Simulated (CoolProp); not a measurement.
The fluid at 293.15 K and 0.521 MPa is throttled through a valve to 0.236 MPa with no heat exchange. The same conditions are run with several fluids, on thermodynamics alone (safety and materials aside).

Model: reference Helmholtz-energy equation of state of each fluid (CF4 (R14): Platzer 1990; nitrous oxide: Lemmon 2006; CHF3 (R23): Penoncello 2003; dry air: Lemmon 2000; hydrogen chloride: Thol 2018), in CoolProp. The equations of Platzer and Polt are older, rougher fits. Blends and air are pseudo-pure fits.

```
fluid              temperature change (K)  final density (kg/m³)
-----------------  ----------------------  ---------------------
CF4 (R14)                               …                      …
nitrous oxide                           …                      …
CHF3 (R23)                           -3.9                      …
dry air                              -0.7                      …
hydrogen chloride                       …                   3.65
```

Question: What belongs in the gaps?

Answer: 
- CF4 (R14), temperature change (K): -1.6
- CF4 (R14), final density (kg/m³): 8.65
- nitrous oxide, temperature change (K): -3.3
- nitrous oxide, final density (kg/m³): 4.37
- CHF3 (R23), final density (kg/m³): 7.01
- dry air, final density (kg/m³): 2.81
- hydrogen chloride, temperature change (K): -4.7
